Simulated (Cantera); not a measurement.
Cantera with NASA thermochemical tables; ideal gases at 1 bar, condensed phases pure. Values are per mole of reaction as written; species without (g) are pure solids or liquids, kept so even where they would boil at 1 bar. TiC: taken at fixed stoichiometry.

**Question.** Between 300 and 2825 K, where is each reaction favourable under standard conditions?
- 6 TiC + 5 CO2(g) ⇌ 11 C + 2 Ti3O5
- Ti2O3 ⇌ 2 Ti + O3(g)

**Answer.** 
- 6 TiC + 5 CO2(g) ⇌ 11 C + 2 Ti3O5: ΔG° is -1579 kJ at 300 K and 165 kJ at 2825 K; it changes sign between 2425 and 2625 K. ΔH° is -1223 kJ and ΔS° -491 J/K at 2825 K.
- Ti2O3 ⇌ 2 Ti + O3(g): ΔG° is 1596 kJ at 300 K and 1135 kJ at 2825 K; it stays positive (K < 1). ΔH° is 1568 kJ and ΔS° 153 J/K at 2825 K.
